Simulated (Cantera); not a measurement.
## Thermodynamics of carbothermic reduction, feed CuO + CO + N₂ + C

Input: 1 mol CuO, 0.82 mol CO, 0.2 mol N₂, 1.4 mol C, at 0.000780 bar.

Cantera equilibrium calculation (NASA polynomials, part measured and part estimated; ideal gas, pure solids and liquids). Candidate condensed phases: C, Cu, CuO, Cu₂O; 27 gas species. The numbers say what is thermodynamically allowed, not how fast it happens.

From 1673 K to 1723 K the condensed part is C(graphite) + Cu(l). From 1773 K to 2073 K the condensed part is C(graphite). The main Cu-bearing gas is Cu throughout.

```json
[
 {"T (K)": "1673", "x CO": "0.772", "x Cu": "0.142", "x N₂": "0.0849", "x Cu₂": "0.000151", "x CN": "3.54e-8", "x C₂N₂": "3.93e-9", "n C(graphite)": "0.400", "n Cu(l)": "0.664"},
 {"T (K)": "1723", "x CO": "0.654", "x Cu": "0.274", "x N₂": "0.0719", "x Cu₂": "0.000370", "x CN": "8.09e-8", "x C₂N₂": "6.38e-9", "n C(graphite)": "0.400", "n Cu(l)": "0.237"},
 {"T (K)": "1773", "x CO": "0.603", "x Cu": "0.331", "x N₂": "0.0662", "x Cu₂": "0.000368", "x CN": "1.83e-7", "x C₂N₂": "1.09e-8", "n C(graphite)": "0.400", "n Cu(l)": "0"},
 {"T (K)": "1823", "x CO": "0.603", "x Cu": "0.331", "x N₂": "0.0662", "x Cu₂": "0.000256", "x CN": "4.11e-7", "x C₂N₂": "1.95e-8", "n C(graphite)": "0.400", "n Cu(l)": "0"},
 {"T (K)": "1873", "x CO": "0.603", "x Cu": "0.331", "x N₂": "0.0662", "x Cu₂": "0.000182", "x CN": "8.85e-7", "x C₂N₂": "3.37e-8", "n C(graphite)": "0.400", "n Cu(l)": "0"},
 {"T (K)": "1923", "x CO": "0.603", "x Cu": "0.331", "x N₂": "0.0662", "x Cu₂": "0.000131", "x CN": "1.83e-6", "x C₂N₂": "5.68e-8", "n C(graphite)": "0.400", "n Cu(l)": "0"},
 {"T (K)": "1973", "x CO": "0.603", "x Cu": "0.331", "x N₂": "0.0662", "x Cu₂": "9.63e-5", "x CN": "3.64e-6", "x C₂N₂": "9.32e-8", "n C(graphite)": "0.400", "n Cu(l)": "0"},
 {"T (K)": "2023", "x CO": "0.603", "x Cu": "0.331", "x N₂": "0.0662", "x Cu₂": "7.17e-5", "x CN": "7.00e-6", "x C₂N₂": "1.49e-7", "n C(graphite)": "0.400", "n Cu(l)": "0"},
 {"T (K)": "2073", "x CO": "0.603", "x Cu": "0.331", "x N₂": "0.0662", "x Cu₂": "5.42e-5", "x CN": "1.30e-5", "x C₂N₂": "2.34e-7", "n C(graphite)": "0.400", "n Cu(l)": "0"}
]
```
x: gas mole fraction; n: condensed amount in mol.
